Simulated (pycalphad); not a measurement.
All values are pycalphad results on the COST 507 light-alloy database (1999) (1 atm), not direct measurements. These are 1990s assessments: newer ones move some temperatures and phases.

### Question
Which phases does Si-92 at.% Sn hold at 1086 K, with what compositions and amounts?

### Answer
DIAMOND_A4 with <0.01 at.% Sn and LIQUID with 99.25 at.% Sn. The lever rule gives (92 − 0.0)/(99.2 − 0.0) = 0.93 of LIQUID and 0.07 of DIAMOND_A4.

### Question
Which phases does Si-80 at.% Sn hold at 592 K, with what compositions and amounts?

### Answer
DIAMOND_A4 with <0.01 at.% Sn and LIQUID with >99.99 at.% Sn. The lever rule gives (80 − 0.0)/(100.0 − 0.0) = 0.80 of LIQUID and 0.20 of DIAMOND_A4.

### Question
Which phases does Si-86 at.% Sn hold at 1240 K, with what compositions and amounts?

### Answer
DIAMOND_A4 with <0.01 at.% Sn and LIQUID with 97.6 at.% Sn. The lever rule gives (86 − 0.0)/(97.6 − 0.0) = 0.88 of LIQUID and 0.12 of DIAMOND_A4.

### Question
Which phases does Si-75 at.% Sn hold at 1425 K, with what compositions and amounts?

### Answer
DIAMOND_A4 with <0.01 at.% Sn and LIQUID with 91.0 at.% Sn. The lever rule gives (75 − 0.0)/(91.0 − 0.0) = 0.82 of LIQUID and 0.18 of DIAMOND_A4.

DIAMOND_A4 is diamond (Si).
